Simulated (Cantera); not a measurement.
A closed system holds: 1 mol CH3OH, 0.024 mol NH3, equilibrated at 0.310 bar.

Equilibrium computed with Cantera from the NASA thermochemical tables; the gas is ideal and each condensed phase is pure. Candidate condensed phases: C, C6H6, C7H8, C8H18, H2O; 136 gas species. The numbers say what is thermodynamically allowed, not how fast it happens. All values below are at 1125 °C.

Base state: H2 0.667, CO 0.328, N2 0.00393, CH4 0.000426, H2O 0.000363, CO2 8.26e-5, HCN 1.77e-5 (mole fractions); condensed: gas only.

Problem. What changes in the equilibrium state with this change: NH3 from 0.024 to 0.016 mol?

Solution. 
```tsv
species	before	after
H2	0.667	0.667
CO	0.328	0.330
N2	0.00393	0.00263
HCN	1.77e-5	1.46e-5
CH4	0.000426	0.000429
CO2	8.26e-5	8.29e-5
H2O	0.000363	0.000363
```

Problem. What changes in the equilibrium state with this change: pressure from 0.310 bar to 2.50 bar?

Solution. 
```json
[
 {"species": "H2", "before": "0.667", "after": "0.663"},
 {"species": "CO", "before": "0.328", "after": "0.326"},
 {"species": "N2", "before": "0.00393", "after": "0.00395"},
 {"species": "CH4", "before": "0.000426", "after": "0.00346"},
 {"species": "H2O", "before": "0.000363", "after": "0.00284"},
 {"species": "CO2", "before": "8.26e-5", "after": "0.000646"},
 {"species": "HCN", "before": "1.77e-5", "after": "1.80e-5"}
]
```
